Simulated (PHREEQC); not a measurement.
Synthetic water in mmol/kgw, 25 °C, pH 6.64, pe -1.4:

```
constituent           mmol/kgw
--------------------  --------
Na                         103
K                       0.0225
Ca                        4.03
Mg                        1.85
Cl                        63.8
S(6)                      19.1
Alkalinity (meq/kgw)      8.31
Sr                        2.18
Si                       0.915
Zn                      0.0191
Fe(2)                   0.0785
```

Valence states are taken as typed.

The numbers come from PHREEQC with the ion-association model, phreeqc.dat.

This is a speciation only: nothing precipitates in the calculation.

**Question.** Order these Zn species by the share of Zn that they hold, largest first: ZnSO4, ZnCO3, ZnCl+, Zn+2, ZnHCO3+.

**Answer.** Zn+2 (52 %), ZnSO4 (20 %), ZnHCO3+ (18 %), ZnCO3 (4.3 %), ZnCl+ (3.1 %)

**Question.** Order these Ca species by the share of Ca that they hold, largest first: CaHCO3+, CaSO4, Ca+2.

**Answer.** Ca+2 (74 %), CaSO4 (23 %), CaHCO3+ (2.7 %)

The pH is 6.64 and the ionic strength 0.128 mol/kgw. Saturation is exceeded, for instance for Celestite, Siderite; the values hold only as long as no solid forms. The database's zinc carbonate complexes are estimates, stronger than later reviews accept.
